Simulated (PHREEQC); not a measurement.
PHREEQC input (Pitzer model, pitzer.dat):

```
SOLUTION 1
  temp 25
  units mol/kgw
  pH 7 charge
  S(6) 0.096
  Mg 0.096
  C(4) 8.3e-05
  Cl 0.039
  K 0.039
END
```

Output:

```
Initial solution 1.

-----------------------------Solution composition------------------------------

	Elements           Molality       Moles

	C(4)              8.300e-05   8.300e-05
	Cl                3.900e-02   3.900e-02
	K                 3.900e-02   3.900e-02
	Mg                9.600e-02   9.600e-02
	S(6)              9.600e-02   9.600e-02

----------------------------Description of solution----------------------------

                                       pH  =   5.391      Charge balance
                                       pe  =   4.000
    Specific Conductance (µS/cm,  25°C)  = 17770
                        Density (g/cm³)  =   1.01066
                               Volume (L)  =   1.00377
                        Activity of water  =   0.997
                 Ionic strength (mol/kgw)  =   4.230e-01
                       Mass of water (kg)  =   1.000e+00
                 Total alkalinity (eq/kg)  =  -9.095e-17
                       Total CO2 (mol/kg)  =   8.300e-05
                       Temperature (°C)  =  25.00
                  Electrical balance (eq)  =  -8.660e-15
 Percent error, 100*(Cat-|An|)/(Cat+|An|)  =  -0.00
                               Iterations  =  14
                         Gamma iterations  =   3
                      Osmotic coefficient  =   0.68275
                         Density of water  =   0.99704
                                  Total H  = 1.110125e+02
                                  Total O  = 5.589040e+01

----------------------------Distribution of species----------------------------

                                                    MacInnes  MacInnes
                                MacInnes       Log       Log       Log    mole V
   Species          Molality    Activity  Molality  Activity     Gamma  cm³/mol

   H+              6.154e-06   4.066e-06    -5.211    -5.391    -0.180      0.00
   OH-             4.626e-09   2.481e-09    -8.335    -8.605    -0.271     -3.06
   H2O             5.551e+01   9.967e-01     1.744    -0.001     0.000     18.07
C(4)          8.300e-05
   CO2             6.939e-05   7.318e-05    -4.159    -4.136     0.023     34.43
   HCO3-           1.360e-05   8.172e-06    -4.866    -5.088    -0.221     26.03
   MgCO3           1.509e-09   1.509e-09    -8.821    -8.821     0.000    -17.09
   CO3-2           8.026e-10   9.203e-11    -9.096   -10.036    -0.941     -1.18
Cl            3.900e-02
   Cl-             3.900e-02   2.579e-02    -1.409    -1.588    -0.180     18.64
K             3.900e-02
   K+              3.900e-02   2.656e-02    -1.409    -1.576    -0.167      9.51
Mg            9.600e-02
   Mg+2            9.600e-02   1.935e-02    -1.018    -1.713    -0.696    -20.63
   MgOH+           1.116e-08   7.365e-09    -7.952    -8.133    -0.181     (0)
   MgCO3           1.509e-09   1.509e-09    -8.821    -8.821     0.000    -17.09
S(6)          9.600e-02
   SO4-2           9.599e-02   1.299e-02    -1.018    -1.886    -0.869     17.51
   HSO4-           7.471e-06   5.033e-06    -5.127    -5.298    -0.172     40.82

------------------------------Saturation indices-------------------------------

  Phase               SI** log IAP   log K(298 K,   1 atm)

  Arcanite         -3.16     -5.04   -1.88  K2SO4
  Bischofite       -9.49     -4.90    4.59  MgCl2:6H2O
  Brucite          -8.04    -18.92  -10.88  Mg(OH)2
  Carnallite      -12.49     -8.06    4.42  KMgCl3:6H2O
  CO2(g)           -2.67     -4.14   -1.47  CO2
  Epsomite         -1.76     -3.61   -1.85  MgSO4:7H2O
  H2O(g)           -1.50     -0.00    1.50  H2O
  Hexahydrite      -2.04     -3.61   -1.57  MgSO4:6H2O
  Kainite          -6.58     -6.77   -0.19  KMgClSO4:3H2O
  Kalicinite       -7.06    -17.00   -9.94  KHCO3
  Kieserite        -3.33     -3.60   -0.27  MgSO4:H2O
  Leonhardite      -2.72     -3.61   -0.89  MgSO4:4H2O
  Leonite          -4.66     -8.64   -3.98  K2Mg(SO4)2:4H2O
  Magnesite        -3.92    -11.75   -7.83  MgCO3
  MgCl2_2H2O      -19.45     -4.89   14.56  MgCl2:2H2O
  MgCl2_4H2O      -11.87     -4.90    6.98  MgCl2:4H2O
  Misenite        -47.35    -58.16  -10.81  K8H6(SO4)7
  Pentahydrite     -2.32     -3.61   -1.28  MgSO4:5H2O
  Schoenite        -4.32     -8.65   -4.33  K2Mg(SO4)2:6H2O
  Sylvite          -4.07     -3.16    0.90  KCl

**For a gas, SI = log10(fugacity). Fugacity = pressure * phi / 1 atm.
  For ideal gases, phi = 1.
```

This is a speciation only: nothing precipitates in the calculation. Species that the database lacks are ignored. Rows of some solids may be left out of the saturation table. The pe isn't typed and stays at its default of 4, so the indices of metals, sulfur and redox gases mean little.
